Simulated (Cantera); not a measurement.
Charge: 1 mol Si3N4, 5.5 mol O2, 26 mol N2.

These are equilibrium values from Cantera (NASA tables, ideal gas, pure condensed phases), not measurements of a reactor. Candidate condensed phases: Si, SiO2, Si2N2O, Si3N4; 16 gas species. The tables hold silica as quartz up to 1696 K and as liquid above; real silica turns to tridymite and cristobalite and melts near 1996 K. Kinetics and transport are ignored.

Stable condensed phases, one row left out:

```
T in K \ P in Pa
              1    6.8     46    320   2200  15000 100000
   2073       A      A      B      B      B      B      B
   1923       A      B      B      B      B      B      B
   1623       B      B      B      B      B      B      B
   1473       B      B      B      B      B      B      B
   1323       B      B      B      B      B      B      B
   1173       B      B      B      B      B      B      B
   1023       B      B      B      B      B      B      B
    873       B      B      B      B      B      B      B
```

A: gas only; B: SiO2.

Task: Give the row for 1773 K.

Result: 1: SiO2; 6.8: SiO2; 46: SiO2; 320: SiO2; 2200: SiO2; 15000: SiO2; 100000: SiO2.
